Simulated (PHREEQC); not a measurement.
Part of a PHREEQC output (ion-association model, wateq4f.dat) (species under 1e-09 mol/kgw left out):

```
Initial solution 1.

-----------------------------Solution composition------------------------------

	Elements           Molality       Moles

	Ca                2.270e-03   2.270e-03
	Cl                2.040e-03   2.040e-03
	Fe(3)             6.320e-05   6.320e-05
	K                 2.860e-04   2.860e-04
	Mg                1.620e-04   1.620e-04
	Na                9.580e-04   9.580e-04
	O(0)              2.600e-04   2.600e-04
	S(6)              2.320e-03   2.320e-03

----------------------------Description of solution----------------------------

                                       pH  =   3.710
                                       pe  =   9.600
                        Activity of water  =   1.000
                 Ionic strength (mol/kgw)  =   9.430e-03
                       Mass of water (kg)  =   1.000e+00
                 Total alkalinity (eq/kg)  =  -2.887e-04
                       Temperature (°C)  =  60.00
                  Electrical balance (eq)  =  -2.201e-04
 Percent error, 100*(Cat-|An|)/(Cat+|An|)  =  -1.96
                               Iterations  =   5
                                  Total H  = 1.110128e+02
                                  Total O  = 5.551587e+01

---------------------------------Redox couples---------------------------------

	Redox couple             pe  Eh (volts)

	O(-2)/O(0)          14.2439      0.9415

----------------------------Distribution of species----------------------------

                                               Log       Log       Log    mole V
   Species          Molality    Activity  Molality  Activity     Gamma  cm³/mol

   H+              2.143e-04   1.950e-04    -3.669    -3.710    -0.041      0.00
   H2O             5.551e+01   9.999e-01     1.744    -0.000     0.000     18.32
Ca            2.270e-03
   Ca+2            1.877e-03   1.238e-03    -2.727    -2.907    -0.181     (0)
   CaSO4           3.920e-04   3.929e-04    -3.407    -3.406     0.001     (0)
   CaHSO4+         8.783e-07   7.887e-07    -6.056    -6.103    -0.047     (0)
Cl            2.040e-03
   Cl-             2.040e-03   1.829e-03    -2.690    -2.738    -0.047     (0)
   FeCl+2          8.703e-09   5.718e-09    -8.060    -8.243    -0.182     (0)
Fe(3)         6.320e-05
   Fe(OH)2+        4.962e-05   4.472e-05    -4.304    -4.349    -0.045     (0)
   FeOH+2          1.222e-05   8.029e-06    -4.913    -5.095    -0.182     (0)
   FeSO4+          1.109e-06   9.989e-07    -5.955    -6.000    -0.046     (0)
   Fe(OH)3         1.155e-07   1.157e-07    -6.938    -6.937     0.001     (0)
   Fe+3            8.975e-08   3.836e-08    -7.047    -7.416    -0.369     (0)
   Fe(SO4)2-       3.266e-08   2.932e-08    -7.486    -7.533    -0.047     (0)
   FeCl+2          8.703e-09   5.718e-09    -8.060    -8.243    -0.182     (0)
   Fe2(OH)2+4      2.664e-09   4.755e-10    -8.574    -9.323    -0.748     (0)
K             2.860e-04
   K+              2.820e-04   2.528e-04    -3.550    -3.597    -0.047     (0)
   KSO4-           4.041e-06   3.642e-06    -5.394    -5.439    -0.045     (0)
Mg            1.620e-04
   Mg+2            1.146e-04   7.609e-05    -3.941    -4.119    -0.178     (0)
   MgSO4           4.735e-05   4.746e-05    -4.325    -4.324     0.001     (0)
Na            9.580e-04
   Na+             9.511e-04   8.551e-04    -3.022    -3.068    -0.046     (0)
   NaSO4-          6.886e-06   6.206e-06    -5.162    -5.207    -0.045     (0)
O(0)          2.600e-04
   O2              1.300e-04   1.303e-04    -3.886    -3.885     0.001     (0)
S(6)          2.320e-03
   SO4-2           1.809e-03   1.187e-03    -2.743    -2.925    -0.183     (0)
   CaSO4           3.920e-04   3.929e-04    -3.407    -3.406     0.001     (0)
   HSO4-           5.895e-05   5.300e-05    -4.229    -4.276    -0.046     (0)
   MgSO4           4.735e-05   4.746e-05    -4.325    -4.324     0.001     (0)
   NaSO4-          6.886e-06   6.206e-06    -5.162    -5.207    -0.045     (0)
   KSO4-           4.041e-06   3.642e-06    -5.394    -5.439    -0.045     (0)
   FeSO4+          1.109e-06   9.989e-07    -5.955    -6.000    -0.046     (0)
   CaHSO4+         8.783e-07   7.887e-07    -6.056    -6.103    -0.047     (0)
   Fe(SO4)2-       3.266e-08   2.932e-08    -7.486    -7.533    -0.047     (0)

------------------------------Saturation indices-------------------------------

  Phase               SI** log IAP   log K(333 K,   1 atm)

  Brucite         -11.45      3.30   14.75  Mg(OH)2
  Epsomite         -5.12     -7.04   -1.92  MgSO4:7H2O
  Fe(OH)2.7Cl.3     4.82      1.78   -3.04  Fe(OH)2.7Cl0.3
  Fe(OH)3(a)       -1.18      3.71    4.89  Fe(OH)3
  Goethite          5.83      3.71   -2.12  FeOOH
  Gypsum           -1.18     -5.83   -4.65  CaSO4:2H2O
  H2(g)           -26.62    -29.91   -3.29  H2
  H2O(g)           -0.70     -0.00    0.70  H2O
  Halite           -7.46     -5.81    1.65  NaCl
  Hematite         13.81      7.43   -6.38  Fe2O3
  Jarosite(ss)      0.39     -9.44   -9.83  (K0.77Na0.03H0.2)Fe3(SO4)2(OH)6
  Jarosite-K        2.18     -9.44  -11.62  KFe3(SO4)2(OH)6
  Jarosite-Na      -0.84     -8.91   -8.07  NaFe3(SO4)2(OH)6
  JarositeH         0.09     -9.55   -9.64  (H3O)Fe3(SO4)2(OH)6
  Maghemite         1.04      7.43    6.39  Fe2O3
  Mirabilite       -9.41     -9.06    0.35  Na2SO4:10H2O
  O2(g)            -0.82     -3.89   -3.06  O2
  Portlandite     -15.90      4.51   20.41  Ca(OH)2
  Thenardite       -8.84     -9.06   -0.22  Na2SO4

**For a gas, SI = log10(fugacity). Fugacity = pressure * phi / 1 atm.
  For ideal gases, phi = 1.
```

Problem. What share of the S does its main species hold, and what mean charge does dissolved S carry?

Solution. SO4-2 holds 78 % of the S; over all its species the charge per S is -1.59.

This is a speciation only: nothing precipitates in the calculation. Examples of supersaturated solids here: Jarosite-K, Hematite (slow to form). Others may be too. Constants without temperature data keep their 25 °C values here. Rows of some solids may be left out of the saturation table. Solids whose constants lack an enthalpy keep their 25 °C log K in the table.
